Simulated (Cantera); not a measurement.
Standard-state values (1 bar) from the NASA 1993 polynomials, evaluated with Cantera. Values are per mole of reaction as written; species without (g) are pure solids or liquids, kept so even where they would boil at 1 bar. NbO: taken at fixed stoichiometry.

NO2(g) + 2 NbO = N(g) + 2 NbO2(g)

```tsv
T (K)	ΔH° (kJ)	ΔS° (J/K)	ΔG° (kJ)	log10 K
300	877.8	366.8	767.7	-133.67
373	___	___	___	___
423	___	___	___	___
473	875.7	361.3	704.8	-77.83
523	875.0	359.9	686.7	-68.59
573	___	___	___	___
```

Fill in the missing entries.


- 373, ΔH° (kJ): 876.9
- 373, ΔS° (J/K): 364.3
- 373, ΔG° (kJ): 741.1
- 373, log10 K: -103.77
- 423, ΔH° (kJ): 876.3
- 423, ΔS° (J/K): 362.7
- 423, ΔG° (kJ): 722.9
- 423, log10 K: -89.26
- 573, ΔH° (kJ): 874.2
- 573, ΔS° (J/K): 358.5
- 573, ΔG° (kJ): 668.8
- 573, log10 K: -60.97
